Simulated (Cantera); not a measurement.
## Ignition delay

Mixture: 7.13 % C2H4, 19.5 % O2, 73.4 % N2, at 4.93 atm, adiabatic and at constant pressure. Ignition delay is the time to a rise of 400 K.

Cantera simulation using GRI-Mech 3.0 (53 species, 325 reactions); the numbers are that mechanism's predictions, not measurements. GRI-Mech 3.0 was tuned for natural gas; its chemistry of ethylene as a main component is partial and can be far from experiment.

```csv
T0 (K),delay (ms)
1000,133
1100,12.0
1200,0.756
1300,0.0762
1400,0.0176
1500,0.00833
```
